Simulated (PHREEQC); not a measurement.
0.38 g of hydrous ferric oxide (600 m²/g; 0.2 weak and 0.005 strong sites per Fe, Dzombak-Morel constants, diffuse double layer) in 1 kg of water with 0.01 mol/kgw of an inert sodium salt and 4.3e-05 mol CdCl2, at 25 °C; the pH is set by adding NaOH or the inert anion's acid. O2 is buffered at 0.21 atm. The system is closed to CO2. No solid was allowed to form.

Base run: PHREEQC, ion-association model, wateq4f.dat. Each further column changes one thing. The table gives surface charge σ (C/m²).

| pH | base | background salt from 0.01 to 0.001 mol/kgw | oxide from 0.38 to 1.9 g/kgw |
|---|---|---|---|
| 4 | 0.218 | 0.125 | 0.223 |
| 4.5 | 0.161 | 0.083 | 0.165 |
| 5.5 | 0.077 | 0.033 | 0.078 |
| 6 | 0.051 | 0.020 | 0.051 |
| 6.5 | 0.032 | 0.012 | 0.031 |
| 7.5 | 0.010 | 0.003 | 0.009 |
| 8 | 0.003 | 0.001 | 0.002 |
| 8.5 | -0.004 | -0.001 | -0.005 |
| 9.5 | -0.022 | -0.008 | -0.024 |
| 10 | -0.037 | -0.014 | -0.040 |
| 10.5 | -0.059 | -0.027 | -0.064 |
| 11.5 | -0.141 | -0.100 | -0.152 |
| 12 | -0.213 | -0.187 | -0.229 |
